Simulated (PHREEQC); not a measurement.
0.5 mol of Chalcedony (SiO2) is brought to equilibrium with 1 kg of water holding 180 mmol/kgw NaOH, at 5 °C under several pressures of CO2. O2 is buffered at 0.21 atm. Only these solids could form: Chalcedony.

Equilibrium calculation in PHREEQC: ion-association model, wateq4f.dat.

| log pCO2 (atm) | pH | dissolved Si (mol/kgw) | H3SiO4- (mol/kgw) | HCO3- (mol/kgw) | CO3-2 (mol/kgw) | CO2 (mol/kgw) | NaCO3- (mol/kgw) | NaHCO3 (mol/kgw) |
|---|---|---|---|---|---|---|---|---|
| -5 | 10.77 | 0.00102 | 0.000864 | 0.0155 | 0.0619 | 6.11e-7 | 0.0193 | 0.000736 |
| -4.5 | 10.51 | 0.000619 | 0.000469 | 0.0266 | 0.0575 | 1.93e-6 | 0.0181 | 0.00127 |
| -4 | 10.23 | 0.000397 | 0.000247 | 0.0444 | 0.0504 | (withheld) | 0.0161 | 0.00215 |
| -3.5 | 9.93 | 0.000273 | 0.000124 | 0.0704 | 0.0398 | 1.94e-5 | (withheld) | 0.00348 |
| -3 | 9.60 | (withheld) | 5.72e-5 | (withheld) | 0.0267 | 6.15e-5 | (withheld) | 0.00521 |
| -2.5 | 9.22 | 0.000174 | 2.36e-5 | 0.134 | 0.0143 | (withheld) | 0.00497 | 0.00697 |
| -2 | 8.78 | 0.000159 | 8.61e-6 | 0.155 | 0.00600 | 0.000617 | 0.00214 | 0.00819 |
| -1.5 | 8.31 | (withheld) | 2.89e-6 | 0.165 | 0.00214 | 0.00195 | (withheld) | 0.00879 |
| -1 | 7.82 | 0.000151 | 9.35e-7 | 0.169 | 0.000707 | 0.00618 | 0.000255 | 0.00901 |
| -0.5 | 7.32 | 0.000151 | 2.98e-7 | 0.170 | 0.000227 | 0.0195 | 8.20e-5 | 0.00908 |
| 0 | 6.83 | 0.000150 | 9.43e-8 | 0.171 | 7.21e-5 | 0.0618 | 2.61e-5 | 0.00911 |

### Question
What belongs in the gaps?

### Answer

- -4, CO2 (mol/kgw): 6.12e-6
- -3.5, NaCO3- (mol/kgw): 0.0131
- -3, dissolved Si (mol/kgw): 0.000207
- -3, HCO3- (mol/kgw): 0.103
- -3, NaCO3- (mol/kgw): 0.00903
- -2.5, CO2 (mol/kgw): 0.000195
- -1.5, dissolved Si (mol/kgw): 0.000153
- -1.5, NaCO3- (mol/kgw): 0.000770

Constants without temperature data keep their 25 °C values here.
